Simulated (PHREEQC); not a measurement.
PHREEQC input (ion-association model, phreeqc.dat):

```
SOLUTION 1
  temp 49
  units mol/kgw
  pH 7 charge
  B 0.0021
END
```

Output (species under 1e-10 mol/kgw left out):

```
Initial solution 1.

-----------------------------Solution composition------------------------------

	Elements           Molality       Moles

	B                 2.100e-03   2.100e-03

----------------------------Description of solution----------------------------

                                       pH  =   5.865      Charge balance
                                       pe  =   4.000
    Specific Conductance (µS/cm,  49°C)  = 0
                        Density (g/cm³)  =   0.98852
                               Volume (L)  =   1.01174
                        Activity of water  =   1.000
                 Ionic strength (mol/kgw)  =   1.367e-06
                       Mass of water (kg)  =   1.000e+00
                 Total alkalinity (eq/kg)  =  -1.304e-21
                       Temperature (°C)  =  49.00
                  Electrical balance (eq)  =   1.304e-21
 Percent error, 100*(Cat-|An|)/(Cat+|An|)  =   0.00
                               Iterations  =   6
                                  Total H  = 1.110187e+02
                                  Total O  = 5.551252e+01

----------------------------Distribution of species----------------------------

                                               Log       Log       Log    mole V
   Species          Molality    Activity  Molality  Activity     Gamma  cm³/mol

   H+              1.367e-06   1.365e-06    -5.864    -5.865    -0.001      0.00
   OH-             3.783e-08   3.777e-08    -7.422    -7.423    -0.001     -3.83
   H2O             5.551e+01   1.000e+00     1.744    -0.000     0.000     18.23
B             2.100e-03
   H3BO3           2.099e-03   2.099e-03    -2.678    -2.678     0.000     40.62
   H2BO3-          1.329e-06   1.327e-06    -5.876    -5.877    -0.001     (0)

------------------------------Saturation indices-------------------------------

  Phase               SI** log IAP   log K(322 K,   1 atm)

  H2(g)           -19.84    -22.98   -3.14  H2
  H2O(g)           -0.94     -0.00    0.94  H2O
  O2(g)           -36.23    -39.26   -3.03  O2

**For a gas, SI = log10(fugacity). Fugacity = pressure * phi / 1 atm.
  For ideal gases, phi = 1.
```

This is a speciation only: nothing precipitates in the calculation. At this temperature some constants are extrapolated from 25 °C, and those without enthalpy data are left unchanged. Rows of some solids may be left out of the saturation table. The pe isn't typed and stays at its default of 4, so the indices of metals, sulfur and redox gases mean little. The printed conductance leaves out ions that have no diffusion coefficient in the database. Solids whose constants lack an enthalpy keep their 25 °C log K in the table.
